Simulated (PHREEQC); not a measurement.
Dissolve 0.032 mol H2SO4, 0.14 mol Al2(SO4)3, 0.00016 mol NiSO4 and 0.0014 mol HF per kg of water at 25 °C. Closed to the air; pH follows from the charge balance.

Equilibrium calculation in PHREEQC: ion-association model, wateq4f.dat.

Problem. Give the saturation index SI = log(IAP/K) of Gibbsite (Al(OH)3), Morenosite (NiSO4:7H2O), before anything precipitates. Which could form?

Solution. Gibbsite -5.54; Morenosite -4.06. All of them are undersaturated. (pH 1.74.)

Fluoro complexes past AlF4- and FeF3 are missing from the database.
